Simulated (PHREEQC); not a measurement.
Solution (25 °C): 1.3 mmol/kgw HF, 0.039 mmol/kgw KF and 0.041 mmol/kgw (NH4)2SiF6. Closed to the air; pH follows from the charge balance.

The numbers come from PHREEQC with the ion-association model, phreeqc.dat.

### Question
Give the saturation index SI = log(IAP/K) of SiO2(a) (SiO2), Chalcedony (SiO2), Quartz (SiO2), before anything precipitates. Which could form?

### Answer
SiO2(a) -1.70; Chalcedony -0.87; Quartz -0.44. All of them are undersaturated. (pH 3.18.)

SiF6-2 is the database's only silicon fluoride.

A positive SI says that a solid can form, not how fast.
